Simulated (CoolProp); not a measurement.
A single-stage vapour-compression cycle with the fluid: evaporating at 270.15 K (dew point), condensing at 314.15 K (bubble point), superheat 0 K, subcooling 2 K, compressor efficiency 0.8, no pressure losses. The same conditions are run with several fluids, on thermodynamics alone (safety and materials aside).

Values from CoolProp's reference Helmholtz-energy equation of state of each fluid (R407C: Lemmon 2003; R227EA: Lemmon 2016; R1132(E): Akasaka 2024; R1234ze(E): Thol 2016; R1234yf: Lemmon 2022; R410A: Lemmon 2003). Blends and air are pseudo-pure fits.

Problem. Rank R407C, R227EA, R1132(E), R1234ze(E), R1234yf, R410A by cooling COP, highest first.

Solution. R1234ze(E) (3.92), R1234yf (3.74), R1132(E) (3.72), R410A (3.69), R227EA (3.62), R407C (3.34)

| fluid | pressure ratio | discharge temperature (K) | refrigerating effect (kJ/kg) | volumetric capacity (kJ/m³) |
|---|---|---|---|---|
| R407C | 4.33 | 340.6 | 149 | 2650 |
| R227EA | 4.14 | 314.1 | 76.9 | 1090 |
| R1132(E) | 3.31 | 338.3 | 177 | 4320 |
| R1234ze(E) | 4.07 | 318.5 | 129 | 1350 |
| R1234yf | 3.67 | 316.2 | 108 | 1720 |
| R410A | 3.43 | 339.9 | 156 | 4330 |

The compression ends wet for: R227EA.
